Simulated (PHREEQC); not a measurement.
Model water analysis in mg/kgw, 30 °C, pH 6.97:

| constituent | mg/kgw |
|---|---|
| Na | 1950 |
| K | 32.4 |
| Ca | 273 |
| Mg | 820 |
| Cl | 4270 |
| S(6) as SO4 | 2020 |
| Alkalinity as HCO3 | 3.87 |
| B | 0.402 |
| Ba | 2.75 |
| Si as SiO2 | 3.9 |
| Sr | 79.5 |

Valence states are taken as typed.

Equilibrium calculation in PHREEQC: Pitzer model, pitzer.dat.

Each row changes one thing in this solution. Precipitation was switched off in this run.

| case | ionic strength (mol/kgw) | HCO3- (mol/kgw) | CO2 (mol/kgw) | MgOH+ (mol/kgw) | MgCO3 (mol/kgw) | H3SiO4- (mol/kgw) | SI of Gypsum (CaSO4:2H2O) | SI of Celestite (SrSO4) |
|---|---|---|---|---|---|---|---|---|
| as made | 0.228 | 6.20e-5 | 9.62e-6 | 2.55e-7 | 1.82e-7 | 1.77e-7 | -0.59 | +0.63 |
| pH from 6.97 to 5.97 at the same alkalinity | 0.228 | 6.53e-5 | 0.000101 | 2.55e-8 | 1.91e-8 | 1.77e-8 | -0.59 | +0.63 |
| pH from 6.97 to 6.47 at the same alkalinity | 0.228 | 6.35e-5 | 3.12e-5 | 8.07e-8 | 5.89e-8 | 5.59e-8 | -0.59 | +0.63 |
| B from 0.402 to 1.21 mg/kgw | 0.228 | 6.11e-5 | 9.49e-6 | 2.55e-7 | 1.79e-7 | 1.77e-7 | -0.59 | +0.63 |

Species that the database lacks are ignored. Some of these states are supersaturated (in Barite, Celestite, for instance).
